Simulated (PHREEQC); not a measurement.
Part of a PHREEQC output (Pitzer model, pitzer.dat) (species under 1e-09 mol/kgw left out):

```
Initial solution 1.

-----------------------------Solution composition------------------------------

	Elements           Molality       Moles

	C(4)              6.400e-04   6.400e-04
	K                 4.700e-03   4.700e-03

----------------------------Description of solution----------------------------

                                       pH  =  11.500      Charge balance
                                       pe  =   4.000
    Specific Conductance (µS/cm,  25°C)  = 1055
                        Density (g/cm³)  =   0.99730
                               Volume (L)  =   1.00299
                        Activity of water  =   1.000
                 Ionic strength (mol/kgw)  =   5.307e-03
                       Mass of water (kg)  =   1.000e+00
                 Total alkalinity (eq/kg)  =   4.700e-03
                       Total CO2 (mol/kg)  =   6.400e-04
                       Temperature (°C)  =  25.00
                  Electrical balance (eq)  =  -1.643e-12
 Percent error, 100*(Cat-|An|)/(Cat+|An|)  =  -0.00
                               Iterations  =  12
                         Gamma iterations  =   3
                      Osmotic coefficient  =   0.97039
                         Density of water  =   0.99704
                                  Total H  = 1.110159e+02
                                  Total O  = 5.551159e+01

----------------------------Distribution of species----------------------------

                                                    MacInnes  MacInnes
                                MacInnes       Log       Log       Log    mole V
   Species          Molality    Activity  Molality  Activity     Gamma  cm³/mol

   OH-             3.453e-03   3.200e-03    -2.462    -2.495    -0.033     -4.06
   H2O             5.551e+01   9.998e-01     1.744    -0.000     0.000     18.07
C(4)          6.400e-04
   CO3-2           6.069e-04   4.435e-04    -3.217    -3.353    -0.136     -3.60
   HCO3-           3.311e-05   3.063e-05    -4.480    -4.514    -0.034     24.79
K             4.700e-03
   K+              4.700e-03   4.346e-03    -2.328    -2.362    -0.034      9.05

------------------------------Saturation indices-------------------------------

  Phase               SI** log IAP   log K(298 K,   1 atm)

  CO2(g)           -8.20     -9.67   -1.47  CO2
  H2O(g)           -1.50     -0.00    1.50  H2O
  Kalicinite       -7.27    -17.21   -9.94  KHCO3

**For a gas, SI = log10(fugacity). Fugacity = pressure * phi / 1 atm.
  For ideal gases, phi = 1.
```

Task: What share of the C does its main species hold, and what mean charge does dissolved C carry?

Result: CO3-2 holds 95 % of the C; over all its species the charge per C is -1.95.

Precipitation was switched off in this run. Rows of some solids may be left out of the saturation table. The pe isn't typed and stays at its default of 4, so the indices of metals, sulfur and redox gases mean little.
